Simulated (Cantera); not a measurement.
Charge: 1 mol CCl4, 0.052 mol H2, held at 1848.15 K and 33.0 mbar.

Cantera equilibrium calculation (NASA polynomials, part measured and part estimated; ideal gas, pure solids and liquids). The numbers say what is thermodynamically allowed, not how fast it happens.

```json
[
 {"species": "Cl", "before": "0.825", "after": "0.784"},
 {"species": "Cl2", "before": "0.145", "after": "0.131"},
 {"species": "HCl", "before": "0.0298", "after": "0.0859"},
 {"species": "C2Cl2", "before": "3.33e-5", "after": "3.00e-5"},
 {"species": "C(graphite), mol", "before": "1.000", "after": "1.05"}
]
```
Gas species are given as mole fractions.

Problem. Name the change that produced these shifts.
A) H2 from 0.052 to 1.4 mol
B) temperature from 1848.15 K to 925 K
C) temperature from 1848.15 K to 1398 K
D) 0.05 mol CH4 added

Solution. D, 0.05 mol CH4 added
